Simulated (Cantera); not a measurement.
A closed system holds: 1 mol Ti(NMe₂)₄, 100 mol H₂, held at 1575 °C and 32.0 Pa.

Equilibrium computed with Cantera from the NASA thermochemical tables; the gas is ideal and each condensed phase is pure. Candidate condensed phases: C, C₆H₆, C₇H₈, C₈H₁₈, Ti, TiC, TiN; 93 gas species. The feed counts by its element totals alone. TiC: taken at fixed stoichiometry. Rates play no part.

Base state: H₂ 0.953, H 0.0289, N₂ 0.0168, HCN 0.000975, C₂H₂ (acetylene) 0.000245, HNC 4.11e-5 (mole fractions); condensed: C(graphite) + TiC(s).

Question: What changes in the equilibrium state with this change: temperature from 1575 °C to 875 °C?

Answer: 
```
species             before    after
----------------  --------  -------
H₂                   0.953    0.984
N₂                  0.0168   0.0164
HCN               0.000975  5.18e-6
H                   0.0289  3.98e-6
C₂H₂ (acetylene)  0.000245  3.66e-8
HNC                4.11e-5  1.97e-8
C(graphite), mol      6.83     7.27
TiC(s), mol          1.000    0.725
TiN(s), mol              0    0.275
```
Mutual solubility and eutectic melting of coexisting phases are not modelled. TiN, TiC: taken at fixed stoichiometry. Condensed phases not in the tables: solid solutions among these carbides, nitrides and lower oxides.
